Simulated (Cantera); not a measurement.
Mixture: CH3OH : O2 : N2 : H2O = 1 : 2.05 : 7.73 : 2.1 (molar parts), equivalence ratio 0.73, at 0.987 atm, adiabatic and at constant pressure. Ignition delay is the time to a rise of 400 K.

Detailed kinetics in Cantera: GRI-Mech 3.0 (53 species, 325 reactions). GRI-Mech 3.0 was tuned for natural gas; its chemistry of methanol as a main component is partial and can be far from experiment.

### Question
At T0 = 1575 K, what is the delay, and which 6 reactions control it most (d ln τ / d ln k, from doubling and halving each rate constant)?

### Answer
The delay is 96.0 µs.
| reaction | d ln τ / d ln k | faster rate |
|---|---|---|
| H + O2 <=> O + OH | -0.27 | shortens it |
| 2 OH (+M) <=> H2O2 (+M) | -0.20 | shortens it |
| CH2O + HO2 <=> H2O2 + HCO | -0.16 | shortens it |
| CH3 + OH (+M) <=> CH3OH (+M) | -0.13 | shortens it |
| CH3OH + OH <=> CH3O + H2O | -0.12 | shortens it |
| CH2(S) + H2O (+M) <=> CH3OH (+M) | -0.11 | shortens it |
